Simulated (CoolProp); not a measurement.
The fluid at 298.15 K and 5.86 MPa is throttled through a valve to 1.86 MPa with no heat exchange. The same conditions are run with several fluids, on thermodynamics alone (safety and materials aside).

Values from CoolProp's reference Helmholtz-energy equation of state of each fluid (n-dodecane: Lemmon 2004; chlorine: Thol 2021; propyne: Polt 1992; p-xylene: Zhou 2012; R1123: Akasaka 2020). The equations of Platzer and Polt are older, rougher fits.

```
fluid       temperature change (K)                       final phase  final density (kg/m³)
----------  ----------------------  --------------------------------  ---------------------
n-dodecane                    +1.7                            liquid                    746
chlorine                      +1.0                            liquid                   1390
propyne                       +0.7                            liquid                    612
p-xylene                      +1.9                            liquid                    856
R1123                         -5.3  two-phase, vapour fraction 0.043                    701
```
